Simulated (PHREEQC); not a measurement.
1.9 g of hydrous ferric oxide (600 m²/g; 0.2 weak and 0.005 strong sites per Fe, Dzombak-Morel constants, diffuse double layer) in 1 kg of water with 0.01 mol/kgw of an inert sodium salt and 7.8e-06 mol MnCl2, 0.00012 mol CuCl2 and 0.00024 mol Ag2SO4, at 25 °C; the pH is set by adding NaOH or the inert anion's acid. No oxygen is let in. The system is closed to CO2. Nothing may precipitate in this run.

Base run: PHREEQC, ion-association model, wateq4f.dat. Each further column changes one thing. The table gives Ag sorbed (%).

```tsv
pH	base	no electrostatic term (-no_edl)	background salt from 0.01 to 0.001 mol/kgw	oxide from 1.9 to 9.5 g/kgw	0.0024 mol/kgw SrCl2 added
3	0.0	0.0	0.0	0.1	0.0
4.33	0.9	0.0	1.2	5.2	0.1
5	2.6	0.0	3.1	21.9	0.3
5.67	7.5	0.5	8.0	49.4	1.5
7	26.5	20.1	26.9	88.9	10.8
8.33	74.9	74.4	75.4	99.2	28.0
9	92.5	88.3	92.7	99.8	49.3
9.67	98.2	92.1	98.3	100.0	65.5
11	99.9	92.9	99.9	100.0	77.8
```

In at least one series the solution becomes supersaturated in solids that the run did not let form, among them Cerargyrite. The database's constant for dissolved Cu(OH)2 is higher than later reviews accept. The oxide is taken as insoluble; below pH 4 it would dissolve.
